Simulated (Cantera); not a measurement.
Thermodynamics of carbon deposition, reforming and gasification, feed CH4 + CO2 + N2

Charge: 1 mol CH4, a varied amount of CO2, 1.1 mol N2, held at 2448 K and 19.0 bar.

Method: chemical equilibrium by Gibbs-energy minimisation in Cantera with the NASA 1993 tables (ideal gas, pure condensed phases). Candidate condensed phases: C, C6H6, C7H8, C8H18, H2O; 136 gas species. The numbers say what is thermodynamically allowed, not how fast it happens.

From 0.39 mol CO2 to 0.81 mol CO2 the condensed part is C(graphite). From 1 mol CO2 to 5.8 mol CO2 nothing is condensed. The main C-bearing gas is CO throughout.

| n(CO2) (mol) | x H2 | x CO | x CO2 | x N2 | x H2O | x HCN | n C(graphite) |
|---|---|---|---|---|---|---|---|
| 0.39 | 0.495 | 0.201 | 3.51e-6 | 0.271 | 5.24e-5 | 0.0227 | 0.475 |
| 0.5 | 0.468 | 0.244 | 5.17e-6 | 0.256 | 6.01e-5 | 0.0215 | 0.365 |
| 0.63 | 0.440 | 0.289 | 7.26e-6 | 0.241 | 6.70e-5 | 0.0202 | 0.235 |
| 0.81 | 0.407 | 0.343 | 1.02e-5 | 0.222 | 7.35e-5 | 0.0187 | 0.0558 |
| 1 | 0.389 | 0.391 | 0.000199 | 0.215 | 0.00120 | 0.00120 | 0 |
| 1.3 | 0.323 | 0.416 | 0.00973 | 0.203 | 0.0457 | 2.46e-5 | 0 |
| 1.7 | 0.250 | 0.438 | 0.0270 | 0.189 | 0.0933 | 8.33e-6 | 0 |
| 2.2 | 0.181 | 0.452 | 0.0554 | 0.174 | 0.135 | 3.54e-6 | 0 |
| 2.8 | 0.126 | 0.453 | 0.0972 | 0.159 | 0.163 | 1.61e-6 | 0 |
| 3.5 | 0.0851 | 0.440 | 0.151 | 0.145 | 0.177 | 7.68e-7 | 0 |
| 4.5 | 0.0532 | 0.411 | 0.228 | 0.128 | 0.178 | 3.31e-7 | 0 |
| 5.8 | 0.0327 | 0.371 | 0.315 | 0.111 | 0.168 | 1.42e-7 | 0 |
x: gas mole fraction; n: condensed amount in mol.
